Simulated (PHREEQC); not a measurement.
PHREEQC input (ion-association model, phreeqc.dat):

```
SOLUTION 1
  temp 38
  units mol/kgw
  pH 7 charge
  N(5) 0.0122
  Cl 0.00043
  Na 0.00043
  S(6) 0.00071
  Mn(2) 0.00071
END
```

Output:

```
Initial solution 1.

-----------------------------Solution composition------------------------------

	Elements           Molality       Moles

	Cl                4.300e-04   4.300e-04
	Mn(2)             7.100e-04   7.100e-04
	N(5)              1.220e-02   1.220e-02
	Na                4.300e-04   4.300e-04
	S(6)              7.100e-04   7.100e-04

----------------------------Description of solution----------------------------

                                       pH  =   1.972      Charge balance
                                       pe  =   4.000
    Specific Conductance (µS/cm,  38°C)  = 6272
                        Density (g/cm³)  =   0.99347
                               Volume (L)  =   1.00748
                        Activity of water  =   1.000
                 Ionic strength (mol/kgw)  =   1.471e-02
                       Mass of water (kg)  =   1.000e+00
                 Total alkalinity (eq/kg)  =  -1.220e-02
                       Temperature (°C)  =  38.00
                  Electrical balance (eq)  =   2.749e-11
 Percent error, 100*(Cat-|An|)/(Cat+|An|)  =   0.00
                               Iterations  =   9
                                  Total H  = 1.110246e+02
                                  Total O  = 5.554566e+01

----------------------------Distribution of species----------------------------

                                               Log       Log       Log    mole V
   Species          Molality    Activity  Molality  Activity     Gamma  cm³/mol

   H+              1.186e-02   1.066e-02    -1.926    -1.972    -0.047      0.00
   OH-             2.733e-12   2.405e-12   -11.563   -11.619    -0.056     -3.69
   H2O             5.551e+01   9.996e-01     1.744    -0.000     0.000     18.14
Cl            4.300e-04
   Cl-             4.293e-04   3.782e-04    -3.367    -3.422    -0.055     18.37
   MnCl+           7.483e-07   6.627e-07    -6.126    -6.179    -0.053     -0.58
   MnCl2           1.090e-10   1.094e-10    -9.962    -9.961     0.001     72.46
   MnCl3-          1.287e-14   1.139e-14   -13.891   -13.943    -0.053     42.92
H(0)          1.415e-15
   H2              7.077e-16   7.101e-16   -15.150   -15.149     0.001     28.59
Mn(2)         7.100e-04
   Mn+2            6.883e-04   4.302e-04    -3.162    -3.366    -0.204    -19.51
   MnSO4           2.076e-05   2.083e-05    -4.683    -4.681     0.001     17.70
   MnCl+           7.483e-07   6.627e-07    -6.126    -6.179    -0.053     -0.58
   Mn(NO3)2        1.904e-07   1.911e-07    -6.720    -6.719     0.001     38.08
   MnCl2           1.090e-10   1.094e-10    -9.962    -9.961     0.001     72.46
   MnOH+           3.233e-12   2.863e-12   -11.490   -11.543    -0.053     (0)
   MnCl3-          1.287e-14   1.139e-14   -13.891   -13.943    -0.053     42.92
   Mn(OH)3-        6.354e-33   5.627e-33   -32.197   -32.250    -0.053     (0)
N(5)          1.220e-02
   NO3-            1.220e-02   1.071e-02    -1.914    -1.970    -0.057     30.60
   Mn(NO3)2        1.904e-07   1.911e-07    -6.720    -6.719     0.001     38.08
Na            4.300e-04
   Na+             4.295e-04   3.800e-04    -3.367    -3.420    -0.053     -0.78
   NaSO4-          4.988e-07   4.424e-07    -6.302    -6.354    -0.052     13.96
   NaOH            9.109e-26   9.140e-26   -25.041   -25.039     0.001     (0)
O(0)          0.000e+00
   O2              0.000e+00   0.000e+00   -58.064   -58.063     0.001     31.28
S(6)          7.100e-04
   SO4-2           3.494e-04   2.147e-04    -3.457    -3.668    -0.212     16.05
   HSO4-           3.393e-04   2.995e-04    -3.469    -3.524    -0.054     41.03
   MnSO4           2.076e-05   2.083e-05    -4.683    -4.681     0.001     17.70
   NaSO4-          4.988e-07   4.424e-07    -6.302    -6.354    -0.052     13.96

------------------------------Saturation indices-------------------------------

  Phase               SI** log IAP   log K(311 K,   1 atm)

  H2(g)           -12.02    -15.15   -3.13  H2
  H2O(g)           -1.18     -0.00    1.18  H2O
  Halite           -8.42     -6.84    1.58  NaCl
  Hausmannite     -44.27     13.68   57.95  Mn3O4
  Manganite       -18.79      6.55   25.34  MnOOH
  O2(g)           -55.09    -58.06   -2.97  O2
  Pyrochroite     -14.62      0.58   15.20  Mn(OH)2
  Pyrolusite      -26.86     12.52   39.39  MnO2:H2O

**For a gas, SI = log10(fugacity). Fugacity = pressure * phi / 1 atm.
  For ideal gases, phi = 1.
```

Precipitation was switched off in this run. Constants without temperature data keep their 25 °C values here. Rows of some solids may be left out of the saturation table. The pe isn't typed and stays at its default of 4, so the indices of metals, sulfur and redox gases mean little. Solids whose constants lack an enthalpy keep their 25 °C log K in the table.
